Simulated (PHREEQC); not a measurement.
PHREEQC input (ion-association model, phreeqc.dat):

```
SOLUTION 1
  temp 45
  units mol/kgw
  pH 7 charge
  N(5) 0.0196
  Pb 0.0098
  S(6) 0.021
  Na 0.042
END
```

Output (species under 1e-08 mol/kgw left out):

```
Initial solution 1.

-----------------------------Solution composition------------------------------

	Elements           Molality       Moles

	N(5)              1.960e-02   1.960e-02
	Na                4.200e-02   4.200e-02
	Pb                9.800e-03   9.800e-03
	S(6)              2.100e-02   2.100e-02

----------------------------Description of solution----------------------------

                                       pH  =   5.344      Charge balance
                                       pe  =   4.000
    Specific Conductance (µS/cm,  45°C)  = 7384
                        Density (g/cm³)  =   0.99561
                               Volume (L)  =   1.01067
                        Activity of water  =   0.999
                 Ionic strength (mol/kgw)  =   6.725e-02
                       Mass of water (kg)  =   1.000e+00
                 Total alkalinity (eq/kg)  =   7.285e-15
                       Temperature (°C)  =  45.00
                  Electrical balance (eq)  =  -4.952e-11
 Percent error, 100*(Cat-|An|)/(Cat+|An|)  =  -0.00
                               Iterations  =   6
                                  Total H  = 1.110125e+02
                                  Total O  = 5.564903e+01

----------------------------Distribution of species----------------------------

                                               Log       Log       Log    mole V
   Species          Molality    Activity  Molality  Activity     Gamma  cm³/mol

   H+              5.417e-06   4.533e-06    -5.266    -5.344    -0.077      0.00
   OH-             1.133e-08   8.886e-09    -7.946    -8.051    -0.105     -3.44
   H2O             5.551e+01   9.986e-01     1.744    -0.001     0.000     18.19
N(5)          1.960e-02
   NO3-            1.916e-02   1.490e-02    -1.718    -1.827    -0.109     31.17
   PbNO3+          4.401e-04   3.509e-04    -3.356    -3.455    -0.098     (0)
Na            4.200e-02
   Na+             4.070e-02   3.262e-02    -1.390    -1.487    -0.096     -0.37
   NaSO4-          1.304e-03   1.051e-03    -2.885    -2.978    -0.094     14.88
Pb            9.800e-03
   PbSO4           5.032e-03   5.110e-03    -2.298    -2.292     0.007     (0)
   Pb+2            3.937e-03   1.592e-03    -2.405    -2.798    -0.393    -15.14
   PbNO3+          4.401e-04   3.509e-04    -3.356    -3.455    -0.098     (0)
   Pb(SO4)2-2      3.786e-04   1.531e-04    -3.422    -3.815    -0.393     (0)
   PbOH+           8.575e-06   6.838e-06    -5.067    -5.165    -0.098     (0)
   Pb2OH+3         1.869e-06   2.437e-07    -5.728    -6.613    -0.885     (0)
S(6)          2.100e-02
   SO4-2           1.390e-02   5.709e-03    -1.857    -2.243    -0.387     17.00
   PbSO4           5.032e-03   5.110e-03    -2.298    -2.292     0.007     (0)
   NaSO4-          1.304e-03   1.051e-03    -2.885    -2.978    -0.094     14.88
   Pb(SO4)2-2      3.786e-04   1.531e-04    -3.422    -3.815    -0.393     (0)
   HSO4-           5.042e-06   4.020e-06    -5.297    -5.396    -0.098     41.41

------------------------------Saturation indices-------------------------------

  Phase               SI** log IAP   log K(318 K,   1 atm)

  Anglesite         2.65     -5.04   -7.69  PbSO4
  H2(g)           -18.79    -21.92   -3.13  H2
  H2O(g)           -1.03     -0.00    1.03  H2O
  O2(g)           -39.49    -42.50   -3.01  O2
  Pb(OH)2           0.38      7.89    7.51  Pb(OH)2

**For a gas, SI = log10(fugacity). Fugacity = pressure * phi / 1 atm.
  For ideal gases, phi = 1.
```

No solid was allowed to form. Examples of supersaturated solids here: Anglesite, Pb(OH)2. Others may be too. Constants without temperature data keep their 25 °C values here. Rows of some solids may be left out of the saturation table. The pe isn't typed and stays at its default of 4, so the indices of metals, sulfur and redox gases mean little. Solids whose constants lack an enthalpy keep their 25 °C log K in the table.
